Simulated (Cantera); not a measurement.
Standard-state values (1 bar) from the NASA 1993 polynomials, evaluated with Cantera. Values are per mole of reaction as written; species without (g) are pure solids or liquids, kept so even where they would boil at 1 bar.

Q: Between 375 and 725 K, where is each reaction favourable under standard conditions?
- 2 NH4Cl + Sr ⇌ 8 H(g) + SrCl2 + N2(g)

A: 
- 2 NH4Cl + Sr ⇌ 8 H(g) + SrCl2 + N2(g): ΔG° is 1176 kJ at 375 K and 827 kJ at 725 K; it stays positive (K < 1). ΔH° is 1557 kJ and ΔS° 1006 J/K at 725 K.
